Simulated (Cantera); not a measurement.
Feed: 1 mol Al2O3, 0.3 mol MgO, 0.45 mol H2O, equilibrated at 2098 K and 0.00133 bar.

Cantera equilibrium calculation (NASA polynomials, part measured and part estimated; ideal gas, pure solids and liquids). Candidate condensed phases: Al, Al2O3, H2O, Mg, MgAl2O4, MgO, Mg(OH)2; 25 gas species. Mutual solubility and eutectic melting of coexisting phases are not modelled. Condensed phases not in the tables: alloys, solid solutions and most ternary compounds. The numbers say what is thermodynamically allowed, not how fast it happens.

Base state: H2O 0.833, H2 0.0744, O2 0.0321, OH 0.0305, H 0.0230, O 0.00673, Mg 0.000253, AlO2H 2.73e-5 (mole fractions); condensed: Al2O3(s) + MgAl2O4(s).

Question: What changes in the equilibrium state with this change: MgO from 0.3 to 2.7 mol?

Answer: 
```tsv
species	before	after
H2O	0.833	0.829
H2	0.0744	0.0730
O2	0.0321	0.0331
Mg	0.000253	0.00381
H	0.0230	0.0228
OH	0.0305	0.0307
AlO2H	2.73e-5	6.98e-6
MgO	6.37e-6	9.71e-5
Mg(OH)2	4.53e-6	6.88e-5
Al2O3(s), mol	0.700	0
MgAl2O4(s), mol	0.300	1.000
MgO(s), mol	0	1.70
```
